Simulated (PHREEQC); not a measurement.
PHREEQC input (ion-association model, phreeqc.dat):

```
SOLUTION_MASTER_SPECIES
  Tma  Tma+  0  Tma  74.145  # tetramethylammonium, taken as a free cation
SOLUTION_SPECIES
  Tma+ = Tma+
    -log_k 0
    -gamma 4.0 0
SOLUTION 1
  temp 20
  units mmol/kgw
  pH 7 charge
  F 3.064
  Tma 0.064
  S(6) 3.3
END
```

Output (species under 1e-10 mol/kgw left out):

```
Initial solution 1.

-----------------------------Solution composition------------------------------

	Elements           Molality       Moles

	F                 3.064e-03   3.064e-03
	S(6)              3.300e-03   3.300e-03
	Tma               6.400e-05   6.400e-05

----------------------------Description of solution----------------------------

                                       pH  =   2.256      Charge balance
                                       pe  =   4.000
    Specific Conductance (µS/cm,  20°C)  = 2114
                        Density (g/cm³)  =   0.99849
                               Volume (L)  =   1.00190
                        Activity of water  =   1.000
                 Ionic strength (mol/kgw)  =   8.519e-03
                       Mass of water (kg)  =   1.000e+00
                 Total alkalinity (eq/kg)  =  -9.600e-03
                       Temperature (°C)  =  20.00
                  Electrical balance (eq)  =  -6.709e-18
 Percent error, 100*(Cat-|An|)/(Cat+|An|)  =  -0.00
                               Iterations  =   8
                                  Total H  = 1.110220e+02
                                  Total O  = 5.551942e+01

----------------------------Distribution of species----------------------------

                                               Log       Log       Log    mole V
   Species          Molality    Activity  Molality  Activity     Gamma  cm³/mol

   H+              6.041e-03   5.551e-03    -2.219    -2.256    -0.037      0.00
   H2O             5.551e+01   9.998e-01     1.744    -0.000     0.000     18.05
F             3.064e-03
   HF              2.669e-03   2.675e-03    -2.574    -2.573     0.001     12.26
   F-              3.870e-04   3.512e-04    -3.412    -3.454    -0.042     -1.33
   HF2-            3.802e-06   3.456e-06    -5.420    -5.461    -0.041     21.86
S(6)          3.300e-03
   SO4-2           2.414e-03   1.660e-03    -2.617    -2.780    -0.163     14.02
   HSO4-           8.860e-04   8.054e-04    -3.053    -3.094    -0.041     39.96
Tma           6.400e-05
   Tma+            6.400e-05   5.815e-05    -4.194    -4.235    -0.042     (0)

------------------------------Saturation indices-------------------------------

  Phase               SI** log IAP   log K(293 K,   1 atm)

  H2(g)           -12.55    -15.64   -3.09  H2
  H2O(g)           -1.63     -0.00    1.63  H2O
  O2(g)           -59.89    -62.74   -2.85  O2

**For a gas, SI = log10(fugacity). Fugacity = pressure * phi / 1 atm.
  For ideal gases, phi = 1.
```

Precipitation was switched off in this run. Complexes and solids missing from the database can't appear. (CH3)4N+ isn't in the database: it is added as a free cation with an ion size of 4 Å. Rows of some solids may be left out of the saturation table. The pe isn't typed and stays at its default of 4, so the indices of metals, sulfur and redox gases mean little.
